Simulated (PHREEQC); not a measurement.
Part of a PHREEQC output (ion-association model, phreeqc.dat) (species under 1e-09 mol/kgw left out):

```
Initial solution 1.

-----------------------------Solution composition------------------------------

	Elements           Molality       Moles

	B                 1.800e-04   1.800e-04
	Cl                5.604e-02   5.604e-02
	Cu(2)             2.800e-02   2.800e-02

----------------------------Description of solution----------------------------

                                       pH  =   4.352      Charge balance
                                       pe  =   4.000
    Specific Conductance (µS/cm,  25°C)  = 5593
                        Density (g/cm³)  =   1.00049
                               Volume (L)  =   1.00329
                        Activity of water  =   0.999
                 Ionic strength (mol/kgw)  =   8.068e-02
                       Mass of water (kg)  =   1.000e+00
                 Total alkalinity (eq/kg)  =  -3.600e-05
                       Temperature (°C)  =  25.00
                  Electrical balance (eq)  =   4.035e-13
 Percent error, 100*(Cat-|An|)/(Cat+|An|)  =   0.00
                               Iterations  =   8
                                  Total H  = 1.110130e+02
                                  Total O  = 5.550677e+01

----------------------------Distribution of species----------------------------

                                               Log       Log       Log    mole V
   Species          Molality    Activity  Molality  Activity     Gamma  cm³/mol

   H+              5.335e-05   4.451e-05    -4.273    -4.352    -0.079      0.00
   H2O             5.551e+01   9.986e-01     1.744    -0.001     0.000     18.07
B             1.800e-04
   H3BO3           1.800e-04   1.834e-04    -3.745    -3.737     0.008     39.23
   H2BO3-          2.988e-09   2.371e-09    -8.525    -8.625    -0.100     (0)
Cl            5.604e-02
   Cl-             5.435e-02   4.249e-02    -1.265    -1.372    -0.107     18.31
   CuCl+           1.632e-03   1.280e-03    -2.787    -2.893    -0.105      0.91
   CuCl2           2.867e-05   2.921e-05    -4.543    -4.535     0.008     31.02
   CuCl3-          5.615e-09   4.404e-09    -8.251    -8.356    -0.105     (0)
Cu(2)         2.800e-02
   Cu+2            2.632e-02   1.119e-02    -1.580    -1.951    -0.371    -26.01
   CuCl+           1.632e-03   1.280e-03    -2.787    -2.893    -0.105      0.91
   CuCl2           2.867e-05   2.921e-05    -4.543    -4.535     0.008     31.02
   Cu2(OH)2+2      6.959e-06   2.758e-06    -5.157    -5.559    -0.402     (0)
   CuOH+           3.201e-06   2.511e-06    -5.495    -5.600    -0.105     (0)
   Cu(OH)2         1.155e-07   1.177e-07    -6.937    -6.929     0.008     (0)
   CuCl3-          5.615e-09   4.404e-09    -8.251    -8.356    -0.105     (0)

------------------------------Saturation indices-------------------------------

  Phase               SI** log IAP   log K(298 K,   1 atm)

  H2(g)           -16.75    -19.85   -3.10  H2
  H2O(g)           -1.50     -0.00    1.50  H2O
  O2(g)           -49.78    -52.67   -2.89  O2

**For a gas, SI = log10(fugacity). Fugacity = pressure * phi / 1 atm.
  For ideal gases, phi = 1.
```

### Question
What share of the Cu does its main species hold, and what mean charge does dissolved Cu carry?

### Answer
Cu+2 holds 94 % of the Cu; over all its species the charge per Cu is 1.94.

No solid was allowed to form. Rows of some solids may be left out of the saturation table. The pe isn't typed and stays at its default of 4, so the indices of metals, sulfur and redox gases mean little.
